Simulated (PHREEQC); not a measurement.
Part of a PHREEQC output (ion-association model, phreeqc.dat) (species under 1e-09 mol/kgw left out):

```
Initial solution 1.

-----------------------------Solution composition------------------------------

	Elements           Molality       Moles

	Ca                1.440e-02   1.440e-02
	Cl                2.976e-02   2.976e-02
	Cu(2)             4.800e-04   4.800e-04
	S(6)              1.500e-02   1.500e-02

----------------------------Description of solution----------------------------

                                       pH  =   1.704      Charge balance
                                       pe  =   4.000
    Specific Conductance (µS/cm,  25°C)  = 11000
                        Density (g/cm³)  =   0.99948
                               Volume (L)  =   1.00366
                        Activity of water  =   0.999
                 Ionic strength (mol/kgw)  =   6.617e-02
                       Mass of water (kg)  =   1.000e+00
                 Total alkalinity (eq/kg)  =  -3.000e-02
                       Temperature (°C)  =  25.00
                  Electrical balance (eq)  =   1.875e-15
 Percent error, 100*(Cat-|An|)/(Cat+|An|)  =   0.00
                               Iterations  =   9
                                  Total H  = 1.110424e+02
                                  Total O  = 5.556622e+01

----------------------------Distribution of species----------------------------

                                               Log       Log       Log    mole V
   Species          Molality    Activity  Molality  Activity     Gamma  cm³/mol

   H+              2.347e-02   1.977e-02    -1.630    -1.704    -0.075      0.00
   H2O             5.551e+01   9.986e-01     1.744    -0.001     0.000     18.07
Ca            1.440e-02
   Ca+2            1.170e-02   5.132e-03    -1.932    -2.290    -0.358    -17.55
   CaSO4           2.317e-03   2.352e-03    -2.635    -2.629     0.007      7.50
   CaHSO4+         3.797e-04   3.056e-04    -3.421    -3.515    -0.094     (0)
Cl            2.976e-02
   Cl-             2.975e-02   2.367e-02    -1.527    -1.626    -0.099     18.28
   CuCl+           1.355e-05   1.081e-05    -4.868    -4.966    -0.098      0.87
   CuCl2           1.353e-07   1.374e-07    -6.869    -6.862     0.007     31.02
Cu(2)         4.800e-04
   Cu+2            3.784e-04   1.697e-04    -3.422    -3.770    -0.348    -26.05
   CuSO4           8.794e-05   8.929e-05    -4.056    -4.049     0.007     13.09
   CuCl+           1.355e-05   1.081e-05    -4.868    -4.966    -0.098      0.87
   CuCl2           1.353e-07   1.374e-07    -6.869    -6.862     0.007     31.02
S(6)          1.500e-02
   HSO4-           6.153e-03   4.953e-03    -2.211    -2.305    -0.094     40.48
   SO4-2           6.063e-03   2.577e-03    -2.217    -2.589    -0.372     15.36
   CaSO4           2.317e-03   2.352e-03    -2.635    -2.629     0.007      7.50
   CaHSO4+         3.797e-04   3.056e-04    -3.421    -3.515    -0.094     (0)
   CuSO4           8.794e-05   8.929e-05    -4.056    -4.049     0.007     13.09

------------------------------Saturation indices-------------------------------

  Phase               SI** log IAP   log K(298 K,   1 atm)

  Gypsum           -0.30     -4.88   -4.58  CaSO4:2H2O
  H2(g)           -11.46    -14.56   -3.10  H2
  H2O(g)           -1.50     -0.00    1.50  H2O
  O2(g)           -60.37    -63.26   -2.89  O2

**For a gas, SI = log10(fugacity). Fugacity = pressure * phi / 1 atm.
  For ideal gases, phi = 1.
```

Task: What share of the Ca does its main species hold, and what mean charge does dissolved Ca carry?

Result: Ca+2 holds 81 % of the Ca; over all its species the charge per Ca is 1.65.

No solid was allowed to form. Rows of some solids may be left out of the saturation table. The pe isn't typed and stays at its default of 4, so the indices of metals, sulfur and redox gases mean little.
